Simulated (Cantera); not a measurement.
Standard-state values (1 bar) from the NASA 1993 polynomials, evaluated with Cantera. Values are per mole of reaction as written; species without (g) are pure solids or liquids, kept so even where they would boil at 1 bar.

Question: Between 498 and 1298 K, where is each reaction favourable under standard conditions?
- Cs + HCl(g) + O(g) ⇌ Cl(g) + CsOH

Answer: 
- Cs + HCl(g) + O(g) ⇌ Cl(g) + CsOH: ΔG° is -368 kJ at 498 K and -261 kJ at 1298 K; it stays negative (K > 1). ΔH° is -422 kJ and ΔS° -125 J/K at 1298 K.
